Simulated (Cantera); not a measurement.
Source: NASA polynomial tables (part measured, part estimated), evaluated in Cantera. Values are per mole of reaction as written; species without (g) are pure solids or liquids, kept so even where they would boil at 1 bar.

### Question
Between 1623 and 2323 K, where is each reaction favourable under standard conditions?
- 2 NF₃(g) + 2 B = 2 BF₃(g) + N₂(g)

### Answer
- 2 NF₃(g) + 2 B = 2 BF₃(g) + N₂(g): ΔG° is -2254 kJ at 1623 K and -2343 kJ at 2323 K; it stays negative (K > 1). ΔH° is -2062 kJ and ΔS° 121 J/K at 2323 K.
